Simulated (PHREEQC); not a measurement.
PHREEQC input (ion-association model, wateq4f.dat):

```
SOLUTION 1
  temp 80
  units mmol/kgw
  pH 7 charge
  S(6) 4
  Zn 1.8
  Cl 19.5
  Al 6.5
  Na 4.4
END
```

Output (species under 1e-08 mol/kgw left out):

```
Initial solution 1.

-----------------------------Solution composition------------------------------

	Elements           Molality       Moles

	Al                6.500e-03   6.500e-03
	Cl                1.950e-02   1.950e-02
	Na                4.400e-03   4.400e-03
	S(6)              4.000e-03   4.000e-03
	Zn                1.800e-03   1.800e-03

----------------------------Description of solution----------------------------

                                       pH  =   3.194      Charge balance
                                       pe  =   4.000
                        Activity of water  =   0.999
                 Ionic strength (mol/kgw)  =   3.379e-02
                       Mass of water (kg)  =   1.000e+00
                 Total alkalinity (eq/kg)  =  -8.775e-15
                       Temperature (°C)  =  80.00
                  Electrical balance (eq)  =  -1.412e-14
 Percent error, 100*(Cat-|An|)/(Cat+|An|)  =  -0.00
                               Iterations  =  12
                                  Total H  = 1.110142e+02
                                  Total O  = 5.552311e+01

----------------------------Distribution of species----------------------------

                                               Log       Log       Log    mole V
   Species          Molality    Activity  Molality  Activity     Gamma  cm³/mol

   H+              7.470e-04   6.397e-04    -3.127    -3.194    -0.067      0.00
   H2O             5.551e+01   9.994e-01     1.744    -0.000     0.000     18.54
Al            6.500e-03
   Al+3            3.094e-03   7.667e-04    -2.509    -3.115    -0.606     (0)
   AlSO4+          2.602e-03   2.154e-03    -2.585    -2.667    -0.082     (0)
   AlOH+2          6.111e-04   2.963e-04    -3.214    -3.528    -0.314     (0)
   Al(OH)2+        1.425e-04   1.189e-04    -3.846    -3.925    -0.079     (0)
   Al(SO4)2-       4.966e-05   4.111e-05    -4.304    -4.386    -0.082     (0)
   AlHSO4+2        5.885e-07   2.742e-07    -6.230    -6.562    -0.332     (0)
   Al(OH)3         4.394e-07   4.428e-07    -6.357    -6.354     0.003     (0)
Cl            1.950e-02
   Cl-             1.921e-02   1.577e-02    -1.716    -1.802    -0.086     (0)
   ZnCl+           2.773e-04   2.285e-04    -3.557    -3.641    -0.084     (0)
   ZnCl2           4.513e-06   4.548e-06    -5.346    -5.342     0.003     (0)
   ZnCl3-          1.291e-07   1.063e-07    -6.889    -6.973    -0.084     (0)
Na            4.400e-03
   Na+             4.386e-03   3.635e-03    -2.358    -2.440    -0.082     (0)
   NaSO4-          1.426e-05   1.190e-05    -4.846    -4.925    -0.079     (0)
S(6)          4.000e-03
   AlSO4+          2.602e-03   2.154e-03    -2.585    -2.667    -0.082     (0)
   SO4-2           1.021e-03   4.866e-04    -2.991    -3.313    -0.322     (0)
   HSO4-           1.498e-04   1.240e-04    -3.824    -3.907    -0.082     (0)
   ZnSO4           1.124e-04   1.133e-04    -3.949    -3.946     0.003     (0)
   Al(SO4)2-       4.966e-05   4.111e-05    -4.304    -4.386    -0.082     (0)
   NaSO4-          1.426e-05   1.190e-05    -4.846    -4.925    -0.079     (0)
   Zn(SO4)2-2      6.725e-07   3.134e-07    -6.172    -6.504    -0.332     (0)
   AlHSO4+2        5.885e-07   2.742e-07    -6.230    -6.562    -0.332     (0)
Zn            1.800e-03
   Zn+2            1.405e-03   6.947e-04    -2.852    -3.158    -0.306     (0)
   ZnCl+           2.773e-04   2.285e-04    -3.557    -3.641    -0.084     (0)
   ZnSO4           1.124e-04   1.133e-04    -3.949    -3.946     0.003     (0)
   ZnCl2           4.513e-06   4.548e-06    -5.346    -5.342     0.003     (0)
   Zn(SO4)2-2      6.725e-07   3.134e-07    -6.172    -6.504    -0.332     (0)
   ZnCl3-          1.291e-07   1.063e-07    -6.889    -6.973    -0.084     (0)
   ZnOH+           4.876e-08   4.029e-08    -7.312    -7.395    -0.083     (0)

------------------------------Saturation indices-------------------------------

  Phase               SI** log IAP   log K(353 K,   1 atm)

  Al(OH)3(a)       -1.31      6.47    7.77  Al(OH)3
  Basaluminite     -6.54     16.16   22.70  Al4(OH)10SO4
  Bianchite        -4.69     -6.47   -1.78  ZnSO4:6H2O
  Boehmite          1.10      6.47    5.37  AlOOH
  Diaspore          2.40      6.47    4.06  AlOOH
  Gibbsite          0.96      6.47    5.51  Al(OH)3
  Goslarite        -4.89     -6.47   -1.58  ZnSO4:7H2O
  H2(g)           -14.39    -17.74   -3.35  H2
  H2O(g)           -0.31     -0.00    0.31  H2O
  Halite           -5.93     -4.24    1.69  NaCl
  Jurbanite        -0.00     -3.23   -3.23  AlOHSO4
  Mirabilite       -9.25     -8.19    1.05  Na2SO4:10H2O
  O2(g)           -38.81    -41.92   -3.11  O2
  Thenardite       -7.95     -8.19   -0.24  Na2SO4
  Zincite(c)       -5.42      3.23    8.64  ZnO
  Zincosite        -7.29     -6.47    0.82  ZnSO4
  Zn(OH)2-a        -9.22      3.23   12.45  Zn(OH)2
  Zn(OH)2-b        -8.52      3.23   11.75  Zn(OH)2
  Zn(OH)2-c        -8.97      3.23   12.20  Zn(OH)2
  Zn(OH)2-e        -8.27      3.23   11.50  Zn(OH)2
  Zn(OH)2-g        -8.48      3.23   11.71  Zn(OH)2
  Zn2(OH)2SO4     -10.74     -3.24    7.50  Zn2(OH)2SO4
  Zn2(OH)3Cl      -13.74      1.46   15.20  Zn2(OH)3Cl
  Zn3O(SO4)2      -21.65     -9.71   11.94  ZnO:2ZnSO4
  Zn4(OH)6SO4     -25.18      3.22   28.40  Zn4(OH)6SO4
  Zn5(OH)8Cl2     -32.35      6.15   38.50  Zn5(OH)8Cl2
  ZnCl2           -11.80     -6.76    5.03  ZnCl2
  ZnMetal         -32.72    -11.16   21.56  Zn
  ZnO(a)           -8.08      3.23   11.31  ZnO
  ZnSO4:H2O        -4.69     -6.47   -1.78  ZnSO4:H2O

**For a gas, SI = log10(fugacity). Fugacity = pressure * phi / 1 atm.
  For ideal gases, phi = 1.
```

This is a speciation only: nothing precipitates in the calculation. Examples of supersaturated solids here: Boehmite (slow to form), Gibbsite (slow to form). Others may be too. Constants without temperature data keep their 25 °C values here. Rows of some solids may be left out of the saturation table. The pe isn't typed and stays at its default of 4, so the indices of metals, sulfur and redox gases mean little. Solids whose constants lack an enthalpy keep their 25 °C log K in the table.
